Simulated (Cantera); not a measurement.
## Reactions in the system H-Nb-O

Cantera with NASA thermochemical tables; ideal gases at 1 bar, condensed phases pure. Values are per mole of reaction as written; species without (g) are pure solids or liquids, kept so even where they would boil at 1 bar. NbO: taken at fixed stoichiometry.

H₂O(g) + NbO ⇌ NbO₂(g) + 2 H(g)

```csv
T (K),ΔH° (kJ),ΔS° (J/K),ΔG° (kJ),log10 K,condensed phases
300,897.5,267.6,817.2,-142.29,NbO(s)
2498,805.7,234.3,220.3,-4.61,NbO(l)
2548,804.8,234.0,208.6,-4.28,NbO(l)
2598,803.9,233.6,196.9,-3.96,NbO(l)
2648,802.9,233.3,185.3,-3.65,NbO(l)
2698,802.0,232.9,173.6,-3.36,NbO(l)
2748,801.0,232.6,162.0,-3.08,NbO(l)
2798,800.1,232.2,150.4,-2.81,NbO(l)
```
